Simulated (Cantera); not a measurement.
Input: 1 mol c-C₄F₈, 0.044 mol H₂, held at 2900 °C and 1.00 Torr.

These are equilibrium values from Cantera (NASA tables, ideal gas, pure condensed phases), not measurements of a reactor. Candidate condensed phases: C, C₆H₆, C₇H₈, C₈H₁₈; 95 gas species. The feed counts by its element totals alone. Equilibrium is a limit: real reactors are often held back by kinetics, nucleation or transport.

Base state: F 0.766, C₃ 0.0815, C 0.0709, CF 0.0490, C₂ 0.0217, HF 0.00581, H 0.00323, CF₂ 0.000832 (mole fractions); condensed: gas only.

Q: What changes in the equilibrium state with this change: pressure from 1.00 Torr to 0.0195 Torr?

A: 
| species | before | after |
|---|---|---|
| F | 0.766 | 0.669 |
| C | 0.0709 | 0.309 |
| C₂ | 0.0217 | 0.00805 |
| C₃ | 0.0815 | 0.00256 |
| CF | 0.0490 | 0.00363 |
| C₅ | 0.000380 | 8.63e-8 |
| CF₂ | 0.000832 | 1.05e-6 |

Q: What changes in the equilibrium state with this change: c-C₄F₈ replaced by CHF₃?

A: 
```csv
species,before,after
F,0.766,0.575
HF,0.00581,0.159
H,0.00323,0.118
C₃,0.0815,0.0450
CF,0.0490,0.0301
C₂,0.0217,0.0146
C,0.0709,0.0582
H₂,2.04e-7,0.000270
CH,4.01e-7,1.20e-5
C₂H,1.09e-5,0.000267
C₅,0.000380,0.000141
C₄,0.000174,7.87e-5
```

Q: What changes in the equilibrium state with this change: pressure from 1.00 Torr to 10.0 Torr?

A: 
```tsv
species	before	after
F	0.766	0.745
CF	0.0490	0.107
C₃	0.0815	0.0913
C	0.0709	0.0159
CF₂	0.000832	0.0176
C₂	0.0217	0.0109
CF₃	5.74e-8	1.18e-5
C₂F₂	2.93e-7	1.39e-5
H	0.00323	0.000532
```
